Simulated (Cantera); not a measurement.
A perfectly stirred reactor is fed with C2H6 : O2 : N2 = 1 : 3.85 : 14.5 (molar parts), at 61000 Pa; it is adiabatic with a 800 K inlet, and is followed from long to short residence time, starting on the burning branch (τ in s: 0.14, 0.063, 0.029, 0.013, 0.0062, 0.0029, 0.0013, 0.00061, 0.00028, 0.00013, 6e-05).

Cantera simulation using GRI-Mech 3.0 (53 species, 325 reactions); the numbers are that mechanism's predictions, not measurements.

One state of this run: T (K) = 2029; x C2H6 = 8.90e-5; x O2 = 0.0422; x HO2 = 1.05e-5; x NO = 5.08e-5; x NO2 = 5.35e-9; x N2O = 8.18e-8. x: mole fraction; the columns are a selection and need not sum to one.

Question: Which value of τ (s) does it belong to?
A) 0.029
B) 0.14
C) 0.0029
D) 0.00013

Answer: D, 0.00013
